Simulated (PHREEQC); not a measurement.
# Polishing slurry liquid with metal-bearing waste water: an equilibrium model

Solution A (0.0016 mol H2SO4, 0.0017 mol Fe(NO3)3 and 0.0051 mol CO2 per kg of water) is mixed with solution B (0.021 mol/kgw CuSO4, 1.1e-05 mol/kgw H3AsO4 and 0.00018 mol/kgw HCl) at 55 °C; shares are by mass of water, 1 kg in all. Oxygen alone is held at its pressure in air (log pO2 = -0.68). No CO2 enters from the air. Slow redox steps are shut off: nitrate isn't reduced. Names ending in (a), (am) or -a are amorphous solids. Solids allowed: Fe(OH)3(a), Cu(OH)2, Malachite, Brochantite, Antlerite, Atacamite, Cu2(OH)3NO3, Scorodite, Cu3(AsO4)2:6w, Chalcanthite. Others were left out.

Computed with PHREEQC (ion-association model, wateq4f.dat).

Predict pH, H2AsO4- (mol/kgw), Cu+2 (mol/kgw), FeOH+2 (mol/kgw) at share of solution B = 0.1, 0.2, 0.6.


```json
[
 {"share of solution B": "0.1", "pH": "2.56", "H2AsO4- (mol/kgw)": "6.77e-7", "Cu+2 (mol/kgw)": "0.00179", "FeOH+2 (mol/kgw)": "0.000554"},
 {"share of solution B": "0.2", "pH": "2.67", "H2AsO4- (mol/kgw)": "1.48e-6", "Cu+2 (mol/kgw)": "0.00335", "FeOH+2 (mol/kgw)": "0.000444"},
 {"share of solution B": "0.6", "pH": "3.05", "H2AsO4- (mol/kgw)": "5.54e-6", "Cu+2 (mol/kgw)": "0.00851", "FeOH+2 (mol/kgw)": "0.000221"}
]
```

The database's scorodite may be far more soluble than the real mineral, and it has no iron arsenate complexes; the constant wasn't checked at its source. At this temperature some constants are extrapolated from 25 °C, and those without enthalpy data are left unchanged. The database has no arsenate complexes of Cu.
